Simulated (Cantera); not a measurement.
**Nitride etching: Si₃N₄ + HF + H₂ + H₂O**

Feed: 1 mol Si₃N₄, 2.5 mol HF, 40 mol H₂, a varied amount of H₂O, held at 6800 Pa.

Cantera equilibrium calculation (NASA polynomials, part measured and part estimated; ideal gas, pure solids and liquids). Candidate condensed phases: H₂O, Si, SiO₂, Si₂N₂O, Si₃N₄; 58 gas species. Mutual solubility and eutectic melting of coexisting phases are not modelled. The tables' values for SiF₂, SiF₃ are old estimates. The tables hold silica as quartz up to 1696 K and as liquid above; real silica turns to tridymite and cristobalite and melts near 1996 K. Kinetics and transport are ignored.

Stable condensed phases:

```
T in K \ n(H₂O) in mol
         1.8 2.1 2.5 2.9 3.4 4.1 4.8 5.6 6.7 7.9 9.3  11  13
   1775    A   A   B   C   C   C   C   C   C   C   C   C   C
   1725    A   A   D   C   C   C   C   C   C   C   C   C   C
   1675    D   D   D   D   D   D   C   C   C   C   C   C   C
   1625    D   D   D   D   D   D   C   C   C   C   C   C   C
   1575    D   D   D   D   D   D   D   C   C   C   C   C   C
   1525    D   D   D   D   D   D   D   C   C   C   C   C   C
   1475    D   D   D   D   D   D   D   C   C   C   C   C   C
   1425    D   D   D   D   D   D   D   C   C   C   C   C   C
   1375    D   D   D   D   D   D   D   C   C   C   C   C   C
   1325    D   D   D   D   D   D   D   C   C   C   C   C   C
   1275    D   D   D   D   D   D   D   C   C   C   C   C   C
```

A: Si₂N₂O; B: gas only; C: SiO₂; D: SiO₂ + Si₂N₂O.
